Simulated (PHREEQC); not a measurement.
Solution (25 °C): 1.4 mmol/kgw MgCl2, 6 mmol/kgw NaHCO3 and 0.0033 mmol/kgw H4SiO4. Closed to the air; pH follows from the charge balance.

Equilibrium calculation in PHREEQC: ion-association model, wateq4f.dat.

```
quantity                   before     after
------------------------  -------  --------
pH                           8.14      7.96
ionic strength (mol/kgw)   0.0100    0.0263
HCO3- (mol/kgw)           0.00576   0.00551
CO2 (mol/kgw)             8.46e-5  0.000115
MgHCO3+ (mol/kgw)         5.98e-5  0.000244
SI of Magnesite (MgCO3)     +0.50     +0.92
SI of Brucite (Mg(OH)2)     -3.61     -3.34
```

Task: Name the change that produced these shifts.
A) 0.0029 mol/kgw KH2PO4 added
B) H4SiO4 left out
C) diluted 100-fold with water
D) MgCl2 from 0.0014 to 0.007 mol/kgw

Result: D, MgCl2 from 0.0014 to 0.007 mol/kgw

Precipitation was switched off in this run. Some of these states are supersaturated (in Magnesite (slow to form), for instance).
